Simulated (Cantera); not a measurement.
A perfectly stirred reactor is fed with 10.6 % C2H4, 18.7 % O2, 70.6 % N2, equivalence ratio 1.7, at 1.00 bar; it is adiabatic with a 675 K inlet, and is followed from long to short residence time, starting on the burning branch (τ in s: 0.042, 0.018, 0.0079, 0.0034, 0.0015, 0.00065, 0.00028, 0.00012, 5.3e-05, 2.3e-05, 9.9e-06, 4.3e-06).

Computed with Cantera and GRI-Mech 3.0 (53 species, 325 reactions). GRI-Mech 3.0 was tuned for natural gas; its chemistry of ethylene as a main component is partial and can be far from experiment.

### Question
Predict: blow-out, bracketed by the residence times tried; x(C2H4) at τ = 42.0 ms; x(O2) at τ = 42.0 ms; x(NO) at τ = 42.0 ms; x(CH3) at τ = 42.0 ms; x(CH2CO) at τ = 42.0 ms; x(C2H4) at τ = 0.280 ms; x(O2) at τ = 0.280 ms; x(NO) at τ = 0.280 ms; x(CH3) at τ = 0.280 ms; x(CH2CO) at τ = 0.280 ms.

### Answer
```
Property                                                                      Result
------------------------------------------------  ----------------------------------
blow-out, bracketed by the residence times tried  burning at 53.0 µs, out at 23.0 µs
x(C2H4) at τ = 42.0 ms                                                       2.93e-6
x(O2) at τ = 42.0 ms                                                         6.78e-5
x(NO) at τ = 42.0 ms                                                        0.000342
x(CH3) at τ = 42.0 ms                                                        1.22e-5
x(CH2CO) at τ = 42.0 ms                                                      9.34e-7
x(C2H4) at τ = 0.280 ms                                                     0.000245
x(O2) at τ = 0.280 ms                                                        0.00292
x(NO) at τ = 0.280 ms                                                       0.000316
x(CH3) at τ = 0.280 ms                                                      0.000299
x(CH2CO) at τ = 0.280 ms                                                     4.32e-5
```
